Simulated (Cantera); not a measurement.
A perfectly stirred reactor is fed with C₂H₆ : O₂ : N₂ = 0.0097 : 0.057 : 1 (molar parts), equivalence ratio 0.60, at 0.600 bar; it is held at 1173 K, and followed from long to short residence time.

Model: GRI-Mech 3.0 (53 species, 325 reactions), integrated in Cantera. The temperature is held fixed by assumption; the heat of reaction is taken as removed at once.

x: mole fraction; the columns are a selection and need not sum to one.

| τ (s) | x C₂H₆ | x O₂ | x CH₂CO | x C₂H₄ | x H₂O | x CO |
|---|---|---|---|---|---|---|
| 0.99 | 3.54e-6 | 0.0217 | 3.13e-6 | ___ | 0.0271 | 0.000249 |
| 0.41 | 6.19e-6 | 0.0218 | 4.62e-6 | ___ | 0.0270 | 0.000453 |
| 0.17 | 1.09e-5 | 0.0220 | 6.48e-6 | ___ | 0.0270 | 0.000825 |
| 0.073 | 1.91e-5 | 0.0224 | 8.74e-6 | ___ | 0.0268 | 0.00147 |
| 0.031 | 3.59e-5 | 0.0232 | 1.24e-5 | ___ | 0.0265 | 0.00268 |
| 0.013 | 9.17e-5 | 0.0253 | 2.53e-5 | ___ | 0.0257 | 0.00547 |
| 0.0054 | 0.000827 | 0.0359 | 0.000236 | ___ | 0.0178 | 0.00994 |
| 0.0023 | 0.00336 | 0.0472 | 0.000354 | ___ | 0.00691 | 0.00327 |
| 0.00096 | 0.00906 | 0.0534 | 1.57e-8 | ___ | 1.44e-5 | 8.03e-8 |
| 0.00040 | 0.00909 | 0.0534 | 2.05e-10 | ___ | 1.20e-6 | 1.87e-9 |
| 0.00017 | 0.00909 | 0.0534 | 3.94e-12 | ___ | 1.29e-7 | 7.89e-11 |

### Question
What belongs in the gaps?

### Answer

- 0.99, x C₂H₄: 7.21e-6
- 0.41, x C₂H₄: 1.01e-5
- 0.17, x C₂H₄: 1.35e-5
- 0.073, x C₂H₄: 1.78e-5
- 0.031, x C₂H₄: 2.56e-5
- 0.013, x C₂H₄: 6.26e-5
- 0.0054, x C₂H₄: 0.00116
- 0.0023, x C₂H₄: 0.00318
- 0.00096, x C₂H₄: 3.21e-5
- 0.00040, x C₂H₄: 3.50e-6
- 0.00017, x C₂H₄: 4.61e-7
